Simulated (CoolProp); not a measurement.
A single-stage vapour-compression cycle with CHF3 (R23): evaporating at 240.15 K (dew point), condensing at 264.15 K (bubble point), superheat 5 K, subcooling 5 K, compressor efficiency 0.7, no pressure losses. Each further row changes one setting.

Values from CoolProp's reference Helmholtz-energy equation of state, Penoncello 2003.

```csv
case,cooling COP,pressure ratio,discharge temperature (K),refrigerating effect (kJ/kg),volumetric capacity (kJ/m³)
as stated,6.00,2.14,292.9,168,6220
evaporating temperature 245.15 K,7.91,(withheld),(withheld),168,(withheld)
condensing temperature 259.15 K,7.85,1.84,283.3,175,6500
subcooling 10 K,6.28,2.14,292.9,175,6500
superheat 15 K,(withheld),2.14,(withheld),(withheld),6110
compressor efficiency 0.6,(withheld),2.14,(withheld),168,6220
```

Q: Complete the blanks.

A: 
- evaporating temperature 245.15 K, pressure ratio: 1.80
- evaporating temperature 245.15 K, discharge temperature (K): 287.2
- evaporating temperature 245.15 K, volumetric capacity (kJ/m³): 7430
- superheat 15 K, cooling COP: 5.89
- superheat 15 K, discharge temperature (K): 304.7
- superheat 15 K, refrigerating effect (kJ/kg): 177
- compressor efficiency 0.6, cooling COP: 5.14
- compressor efficiency 0.6, discharge temperature (K): 297.7
